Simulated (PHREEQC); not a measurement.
Part of a PHREEQC output (ion-association model, wateq4f.dat) (species under 1e-09 mol/kgw left out):

```
Initial solution 1.

-----------------------------Solution composition------------------------------

	Elements           Molality       Moles

	F                 1.500e-03   1.500e-03
	Mg                1.000e-04   1.000e-04
	Na                7.500e-03   7.500e-03
	S(6)              6.400e-03   6.400e-03
	Zn                3.300e-03   3.300e-03

----------------------------Description of solution----------------------------

                                       pH  =   6.141      Charge balance
                                       pe  =   4.000
                        Activity of water  =   1.000
                 Ionic strength (mol/kgw)  =   1.968e-02
                       Mass of water (kg)  =   1.000e+00
                 Total alkalinity (eq/kg)  =   1.623e-12
                       Temperature (°C)  =  25.00
                  Electrical balance (eq)  =   2.218e-11
 Percent error, 100*(Cat-|An|)/(Cat+|An|)  =   0.00
                               Iterations  =   4
                                  Total H  = 1.110124e+02
                                  Total O  = 5.553182e+01

----------------------------Distribution of species----------------------------

                                               Log       Log       Log    mole V
   Species          Molality    Activity  Molality  Activity     Gamma  cm³/mol

   H+              8.121e-07   7.229e-07    -6.090    -6.141    -0.051      0.00
   OH-             1.595e-08   1.384e-08    -7.797    -7.859    -0.062     (0)
   H2O             5.551e+01   9.997e-01     1.744    -0.000     0.000     18.07
F             1.500e-03
   F-              1.462e-03   1.269e-03    -2.835    -2.897    -0.062     (0)
   ZnF+            2.782e-05   2.424e-05    -4.556    -4.615    -0.060     (0)
   NaF             4.685e-06   4.707e-06    -5.329    -5.327     0.002     (0)
   MgF+            3.869e-06   3.376e-06    -5.412    -5.472    -0.059     (0)
   HF              1.369e-06   1.376e-06    -5.863    -5.862     0.002     (0)
   HF2-            7.718e-09   6.697e-09    -8.113    -8.174    -0.062     (0)
Mg            1.000e-04
   Mg+2            6.750e-05   4.027e-05    -4.171    -4.395    -0.224     (0)
   MgSO4           2.863e-05   2.876e-05    -4.543    -4.541     0.002     (0)
   MgF+            3.869e-06   3.376e-06    -5.412    -5.472    -0.059     (0)
Na            7.500e-03
   Na+             7.383e-03   6.446e-03    -2.132    -2.191    -0.059     (0)
   NaSO4-          1.123e-04   9.843e-05    -3.950    -4.007    -0.057     (0)
   NaF             4.685e-06   4.707e-06    -5.329    -5.327     0.002     (0)
S(6)          6.400e-03
   SO4-2           5.214e-03   3.047e-03    -2.283    -2.516    -0.233     (0)
   ZnSO4           9.617e-04   9.661e-04    -3.017    -3.015     0.002     (0)
   NaSO4-          1.123e-04   9.843e-05    -3.950    -4.007    -0.057     (0)
   Zn(SO4)2-2      4.147e-05   2.392e-05    -4.382    -4.621    -0.239     (0)
   MgSO4           2.863e-05   2.876e-05    -4.543    -4.541     0.002     (0)
   HSO4-           2.454e-07   2.141e-07    -6.610    -6.669    -0.059     (0)
Zn            3.300e-03
   Zn+2            2.267e-03   1.353e-03    -2.645    -2.869    -0.224     (0)
   ZnSO4           9.617e-04   9.661e-04    -3.017    -3.015     0.002     (0)
   Zn(SO4)2-2      4.147e-05   2.392e-05    -4.382    -4.621    -0.239     (0)
   ZnF+            2.782e-05   2.424e-05    -4.556    -4.615    -0.060     (0)
   ZnOH+           2.354e-06   2.051e-06    -5.628    -5.688    -0.060     (0)
   Zn(OH)2         3.242e-08   3.257e-08    -7.489    -7.487     0.002     (0)

------------------------------Saturation indices-------------------------------

  Phase               SI** log IAP   log K(298 K,   1 atm)

  Bianchite        -3.62     -5.39   -1.76  ZnSO4:6H2O
  Brucite          -8.95      7.89   16.84  Mg(OH)2
  Epsomite         -4.77     -6.91   -2.14  MgSO4:7H2O
  Goslarite        -3.43     -5.39   -1.96  ZnSO4:7H2O
  H2(g)           -20.28    -23.43   -3.15  H2
  H2O(g)           -1.51     -0.00    1.51  H2O
  Mirabilite       -5.78     -6.90   -1.11  Na2SO4:10H2O
  O2(g)           -42.62    -45.52   -2.89  O2
  Thenardite       -6.72     -6.90   -0.18  Na2SO4
  Zincite(c)       -1.73      9.41   11.14  ZnO
  Zincosite        -8.39     -5.38    3.01  ZnSO4
  Zn(OH)2-a        -3.04      9.41   12.45  Zn(OH)2
  Zn(OH)2-b        -2.34      9.41   11.75  Zn(OH)2
  Zn(OH)2-c        -2.79      9.41   12.20  Zn(OH)2
  Zn(OH)2-e        -2.09      9.41   11.50  Zn(OH)2
  Zn(OH)2-g        -2.30      9.41   11.71  Zn(OH)2
  Zn2(OH)2SO4      -3.47      4.03    7.50  Zn2(OH)2SO4
  Zn3O(SO4)2      -20.38     -1.36   19.02  ZnO:2ZnSO4
  Zn4(OH)6SO4      -5.55     22.85   28.40  Zn4(OH)6SO4
  ZnF2             -7.14     -8.66   -1.52  ZnF2
  ZnMetal         -36.63    -10.87   25.76  Zn
  ZnO(a)           -1.90      9.41   11.31  ZnO
  ZnSO4:H2O        -4.82     -5.39   -0.57  ZnSO4:H2O

**For a gas, SI = log10(fugacity). Fugacity = pressure * phi / 1 atm.
  For ideal gases, phi = 1.
```

Task: What share of the S does its main species hold, and what mean charge does dissolved S carry?

Result: SO4-2 holds 81 % of the S; over all its species the charge per S is -1.66.

No solid was allowed to form. Rows of some solids may be left out of the saturation table. The pe isn't typed and stays at its default of 4, so the indices of metals, sulfur and redox gases mean little.
